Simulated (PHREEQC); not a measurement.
Part of a PHREEQC output (Pitzer model, pitzer.dat) (species under 1e-09 mol/kgw left out):

```
Initial solution 1.

-----------------------------Solution composition------------------------------

	Elements           Molality       Moles

	C(4)              2.550e+00   2.550e+00
	K                 7.400e-01   7.400e-01
	Na                2.780e+00   2.780e+00

----------------------------Description of solution----------------------------

                                       pH  =   9.150      Charge balance
                                       pe  =   4.000
    Specific Conductance (µS/cm,  25°C)  = 121602
                        Density (g/cm³)  =   1.16116
                               Volume (L)  =   1.07432
                        Activity of water  =   0.927
                 Ionic strength (mol/kgw)  =   4.490e+00
                       Mass of water (kg)  =   1.000e+00
                 Total alkalinity (eq/kg)  =   3.520e+00
                       Total CO2 (mol/kg)  =   2.550e+00
                       Temperature (°C)  =  25.00
                  Electrical balance (eq)  =  -4.507e-13
 Percent error, 100*(Cat-|An|)/(Cat+|An|)  =  -0.00
                               Iterations  =  16
                         Gamma iterations  =   5
                      Osmotic coefficient  =   0.69181
                         Density of water  =   0.99704
                                  Total H  = 1.125916e+02
                                  Total O  = 6.315581e+01

----------------------------Distribution of species----------------------------

                                                    MacInnes  MacInnes
                                MacInnes       Log       Log       Log    mole V
   Species          Molality    Activity  Molality  Activity     Gamma  cm³/mol

   OH-             1.699e-05   1.325e-05    -4.770    -4.878    -0.108      2.75
   H+              1.857e-09   7.084e-10    -8.731    -9.150    -0.418      0.00
   H2O             5.551e+01   9.271e-01     1.744    -0.033     0.000     18.07
C(4)          2.550e+00
   HCO3-           1.579e+00   4.403e-01     0.198    -0.356    -0.555     34.14
   CO3-2           9.704e-01   2.846e-02    -0.013    -1.546    -1.533      6.65
   CO2             4.269e-04   7.385e-04    -3.370    -3.132     0.238     34.43
K             7.400e-01
   K+              7.400e-01   4.385e-01    -0.131    -0.358    -0.227     11.46
Na            2.780e+00
   Na+             2.780e+00   1.252e+00     0.444     0.097    -0.347      0.90

------------------------------Saturation indices-------------------------------

  Phase               SI** log IAP   log K(298 K,   1 atm)

  CO2(g)           -1.66     -3.13   -1.47  CO2
  H2O(g)           -1.54     -0.03    1.50  H2O
  Kalicinite       -1.11    -11.05   -9.94  KHCO3
  Nahcolite         0.14    -10.60  -10.74  NaHCO3
  Natron           -0.85     -1.68   -0.82  Na2CO3:10H2O
  Trona            -0.63    -12.01  -11.38  Na3H(CO3)2:2H2O

**For a gas, SI = log10(fugacity). Fugacity = pressure * phi / 1 atm.
  For ideal gases, phi = 1.
```

Problem. What share of the C does its main species hold, and what mean charge does dissolved C carry?

Solution. HCO3- holds 62 % of the C; over all its species the charge per C is -1.38.

This is a speciation only: nothing precipitates in the calculation. Examples of supersaturated solids here: Nahcolite. Others may be too. In brines, pH and single-ion activities rest on the MacInnes convention. Rows of some solids may be left out of the saturation table. The pe isn't typed and stays at its default of 4, so the indices of metals, sulfur and redox gases mean little.
